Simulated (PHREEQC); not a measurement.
Part of a PHREEQC output (ion-association model, phreeqc.dat) (species under 1e-09 mol/kgw left out):

```
Initial solution 1.

-----------------------------Solution composition------------------------------

	Elements           Molality       Moles

	Cl                2.000e-02   2.000e-02
	Na                1.960e-02   1.960e-02
	S(6)              9.540e-02   9.540e-02
	Zn                9.400e-02   9.400e-02

----------------------------Description of solution----------------------------

                                       pH  =   2.946      Charge balance
                                       pe  =   4.000
    Specific Conductance (µS/cm,  30°C)  = 10322
                        Density (g/cm³)  =   1.01152
                               Volume (L)  =   1.00490
                        Activity of water  =   0.997
                 Ionic strength (mol/kgw)  =   2.142e-01
                       Mass of water (kg)  =   1.000e+00
                 Total alkalinity (eq/kg)  =  -3.200e-03
                       Temperature (°C)  =  30.00
                  Electrical balance (eq)  =   5.905e-11
 Percent error, 100*(Cat-|An|)/(Cat+|An|)  =   0.00
                               Iterations  =  16
                                  Total H  = 1.110156e+02
                                  Total O  = 5.588782e+01

----------------------------Distribution of species----------------------------

                                               Log       Log       Log    mole V
   Species          Molality    Activity  Molality  Activity     Gamma  cm³/mol

   H+              1.426e-03   1.132e-03    -2.846    -2.946    -0.100      0.00
   H2O             5.551e+01   9.970e-01     1.744    -0.001     0.000     18.09
Cl            2.000e-02
   Cl-             1.909e-02   1.353e-02    -1.719    -1.869    -0.150     18.60
   ZnCl+           8.873e-04   6.312e-04    -3.052    -3.200    -0.148     -9.88
   ZnCl2           8.681e-06   9.120e-06    -5.061    -5.040     0.021     92.92
   ZnCl3-          2.004e-07   1.426e-07    -6.698    -6.846    -0.148     16.18
   ZnOHCl          5.242e-09   5.507e-09    -8.280    -8.259     0.021     (0)
   ZnCl4-2         3.490e-09   1.005e-09    -8.457    -8.998    -0.541    148.20
Na            1.960e-02
   Na+             1.857e-02   1.379e-02    -1.731    -1.860    -0.129     -0.68
   NaSO4-          1.031e-03   7.629e-04    -2.987    -3.118    -0.131     17.59
S(6)          9.540e-02
   SO4-2           3.789e-02   1.070e-02    -1.422    -1.971    -0.549     16.77
   ZnSO4           3.460e-02   3.635e-02    -1.461    -1.439     0.021     20.97
   Zn(SO4)2-2      1.005e-02   3.044e-03    -1.998    -2.517    -0.519     -6.17
   HSO4-           1.774e-03   1.316e-03    -2.751    -2.881    -0.130     40.98
   NaSO4-          1.031e-03   7.629e-04    -2.987    -3.118    -0.131     17.59
Zn            9.400e-02
   Zn+2            4.845e-02   1.395e-02    -1.315    -1.855    -0.541    -24.74
   ZnSO4           3.460e-02   3.635e-02    -1.461    -1.439     0.021     20.97
   Zn(SO4)2-2      1.005e-02   3.044e-03    -1.998    -2.517    -0.519     -6.17
   ZnCl+           8.873e-04   6.312e-04    -3.052    -3.200    -0.148     -9.88
   ZnCl2           8.681e-06   9.120e-06    -5.061    -5.040     0.021     92.92
   ZnCl3-          2.004e-07   1.426e-07    -6.698    -6.846    -0.148     16.18
   ZnOH+           2.639e-08   1.957e-08    -7.579    -7.708    -0.130     (0)
   ZnOHCl          5.242e-09   5.507e-09    -8.280    -8.259     0.021     (0)
   ZnCl4-2         3.490e-09   1.005e-09    -8.457    -8.998    -0.541    148.20

------------------------------Saturation indices-------------------------------

  Phase               SI** log IAP   log K(303 K,   1 atm)

  H2(g)           -13.95    -17.06   -3.11  H2
  H2O(g)           -1.38     -0.00    1.38  H2O
  Halite           -5.30     -3.73    1.57  NaCl
  O2(g)           -53.74    -56.67   -2.93  O2
  Zn(OH)2(e)       -7.47      4.03   11.50  Zn(OH)2

**For a gas, SI = log10(fugacity). Fugacity = pressure * phi / 1 atm.
  For ideal gases, phi = 1.
```

Question: What share of the S does its main species hold, and what mean charge does dissolved S carry?

Answer: SO4-2 holds 40 % of the S; over all its species the charge per S is -1.03.

Precipitation was switched off in this run. Rows of some solids may be left out of the saturation table. The pe isn't typed and stays at its default of 4, so the indices of metals, sulfur and redox gases mean little. The printed conductance leaves out ions that have no diffusion coefficient in the database.
